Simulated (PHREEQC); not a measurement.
PHREEQC input (Pitzer model, pitzer.dat):

```
SOLUTION 1
  temp 38
  units mol/kgw
  pH 7 charge
  Na 2.6
  Cl 1.8
  Ca 0.1
END
```

Output (species under 1e-10 mol/kgw left out):

```
Initial solution 1.

-----------------------------Solution composition------------------------------

	Elements           Molality       Moles

	Ca                1.000e-01   1.000e-01
	Cl                1.800e+00   1.800e+00
	Na                2.600e+00   2.600e+00

----------------------------Description of solution----------------------------

                                       pH  =  13.310      Charge balance
                                       pe  =   4.000
    Specific Conductance (µS/cm,  38°C)  = 283434
                        Density (g/cm³)  =   1.09594
                               Volume (L)  =   1.04441
                        Activity of water  =   0.906
                 Ionic strength (mol/kgw)  =   2.900e+00
                       Mass of water (kg)  =   1.000e+00
                 Total alkalinity (eq/kg)  =   1.000e+00
                       Temperature (°C)  =  38.00
                  Electrical balance (eq)  =   4.763e-12
 Percent error, 100*(Cat-|An|)/(Cat+|An|)  =   0.00
                               Iterations  =  18
                         Gamma iterations  =   4
                      Osmotic coefficient  =   1.00159
                         Density of water  =   0.99296
                                  Total H  = 1.120124e+02
                                  Total O  = 5.650622e+01

----------------------------Distribution of species----------------------------

                                                    MacInnes  MacInnes
                                MacInnes       Log       Log       Log    mole V
   Species          Molality    Activity  Molality  Activity     Gamma  cm³/mol

   OH-             1.000e+00   4.742e-01    -0.000    -0.324    -0.324      1.14
   H2O             5.551e+01   9.055e-01     1.744    -0.043     0.000     18.14
Ca            1.000e-01
   Ca+2            1.000e-01   8.508e-03    -1.000    -2.070    -1.070    -15.16
Cl            1.800e+00
   Cl-             1.800e+00   1.042e+00     0.255     0.018    -0.237     19.80
Na            2.600e+00
   Na+             2.600e+00   2.144e+00     0.415     0.331    -0.084      0.79

------------------------------Saturation indices-------------------------------

  Phase               SI** log IAP   log K(311 K,   1 atm)

  H2O(g)           -1.23     -0.04    1.18  H2O
  Halite           -1.26      0.35    1.60  NaCl
  Portlandite       2.47     -2.72   -5.19  Ca(OH)2

**For a gas, SI = log10(fugacity). Fugacity = pressure * phi / 1 atm.
  For ideal gases, phi = 1.
```

Precipitation was switched off in this run. In brines, pH and single-ion activities rest on the MacInnes convention. Constants without temperature data keep their 25 °C values here. Rows of some solids may be left out of the saturation table. The pe isn't typed and stays at its default of 4, so the indices of metals, sulfur and redox gases mean little. Solids whose constants lack an enthalpy keep their 25 °C log K in the table.
